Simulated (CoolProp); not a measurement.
The fluid at 293.15 K and 0.107 MPa flows at 0.22 m/s in a round tube of 1 mm bore and 0.25 µm roughness, fully developed (64/Re and Nu = 3.66 if laminar; Colebrook and Gnielinski if turbulent). The same conditions are run with several fluids, on thermodynamics alone (safety and materials aside).

Model: reference Helmholtz-energy equation of state of each fluid (isobutane: Bücker 2006; R143a: Lemmon and Jacobsen 2000; R236FA: Pan 2012; R1234ze(E): Thol 2016; R124: de Vries 1995), in CoolProp.

Task: Rank isobutane, R143a, R236FA, R1234ze(E), R124 by Reynolds number, highest first.

Result: R236FA (142), R124 (107), R1234ze(E) (93.2), isobutane (78.5), R143a (75.7)

```
fluid       Darcy friction factor  pressure drop (Pa/m)  heat-transfer coefficient (W/(m² K))  mass flow (kg/h)
----------  ---------------------  --------------------  ------------------------------------  ----------------
isobutane                   0.816                  51.9                                  59.9           0.00164
R143a                       0.846                  77.0                                  52.8           0.00234
R236FA                      0.451                  75.7                                  44.8           0.00431
R1234ze(E)                  0.687                  85.5                                  48.9           0.00320
R124                        0.597                  89.2                                  46.7           0.00384
```

Transport values come from each fluid's own correlations; those of R143a, R236FA, R1234ze(E), R124 are estimates that may be off by 10 % or more.
